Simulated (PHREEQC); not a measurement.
**Alkaline etch or developer**

Consider water at 40 °C with 130 mmol/kgw KOH and 0.72 mmol/kgw Na2SiO3. Closed to the air; pH follows from the charge balance.

Model: ion-association model, wateq4f.dat, run in PHREEQC.

Question: Give the saturation index SI = log(IAP/K) of Chalcedony (SiO2), SiO2(a) (SiO2), Quartz (SiO2), before anything precipitates. Which could form?

Answer: Chalcedony -3.13; SiO2(a) -3.92; Quartz -2.74. All of them are undersaturated. (pH 12.53.)

At this temperature some constants are extrapolated from 25 °C, and those without enthalpy data are left unchanged.
